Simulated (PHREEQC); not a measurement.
PHREEQC input (ion-association model, phreeqc.dat):

```
SOLUTION 1
  temp 55
  units mol/kgw
  pH 7 charge
  C(4) 0.016
  K 0.03304
  S(6) 0.00052
  B 0.00035
END
```

Output (species under 1e-12 mol/kgw left out):

```
Initial solution 1.

-----------------------------Solution composition------------------------------

	Elements           Molality       Moles

	B                 3.500e-04   3.500e-04
	C(4)              1.600e-02   1.600e-02
	K                 3.304e-02   3.304e-02
	S(6)              5.200e-04   5.200e-04

----------------------------Description of solution----------------------------

                                       pH  =  10.504      Charge balance
                                       pe  =   4.000
    Specific Conductance (µS/cm,  55°C)  = 7353
                        Density (g/cm³)  =   0.98769
                               Volume (L)  =   1.01487
                        Activity of water  =   0.999
                 Ionic strength (mol/kgw)  =   4.618e-02
                       Mass of water (kg)  =   1.000e+00
                 Total alkalinity (eq/kg)  =   3.200e-02
                       Total CO2 (mol/kg)  =   1.600e-02
                       Temperature (°C)  =  55.00
                  Electrical balance (eq)  =   1.196e-16
 Percent error, 100*(Cat-|An|)/(Cat+|An|)  =   0.00
                               Iterations  =   9
                                  Total H  = 1.110193e+02
                                  Total O  = 5.556023e+01

----------------------------Distribution of species----------------------------

                                               Log       Log       Log    mole V
   Species          Molality    Activity  Molality  Activity     Gamma  cm³/mol

   OH-             2.887e-03   2.331e-03    -2.540    -2.632    -0.093     -3.58
   H+              3.690e-11   3.137e-11   -10.433   -10.504    -0.071      0.00
   H2O             5.551e+01   9.991e-01     1.744    -0.000     0.000     18.28
B             3.500e-04
   H2BO3-          3.409e-04   2.783e-04    -3.467    -3.555    -0.088     (0)
   H3BO3           9.128e-06   9.225e-06    -5.040    -5.035     0.005     40.88
C(4)          1.600e-02
   CO3-2           1.277e-02   5.909e-03    -1.894    -2.228    -0.335     -4.81
   HCO3-           3.227e-03   2.662e-03    -2.491    -2.575    -0.084     26.07
   CO2             1.598e-07   1.615e-07    -6.796    -6.792     0.005     35.92
K             3.304e-02
   K+              3.297e-02   2.667e-02    -1.482    -1.574    -0.092      9.85
   KSO4-           7.391e-05   6.096e-05    -4.131    -4.215    -0.084     34.53
S(6)          5.200e-04
   SO4-2           4.461e-04   2.022e-04    -3.351    -3.694    -0.344     16.99
   KSO4-           7.391e-05   6.096e-05    -4.131    -4.215    -0.084     34.53
   HSO4-           1.558e-12   1.272e-12   -11.807   -11.895    -0.088     41.56

------------------------------Saturation indices-------------------------------

  Phase               SI** log IAP   log K(328 K,   1 atm)

  CO2(g)           -5.04     -6.79   -1.75  CO2
  H2(g)           -29.14    -32.27   -3.14  H2
  H2O(g)           -0.81     -0.00    0.81  H2O
  O2(g)           -15.99    -19.03   -3.05  O2

**For a gas, SI = log10(fugacity). Fugacity = pressure * phi / 1 atm.
  For ideal gases, phi = 1.
```

Precipitation was switched off in this run. Constants without temperature data keep their 25 °C values here. Rows of some solids may be left out of the saturation table. The pe isn't typed and stays at its default of 4, so the indices of metals, sulfur and redox gases mean little. Solids whose constants lack an enthalpy keep their 25 °C log K in the table.
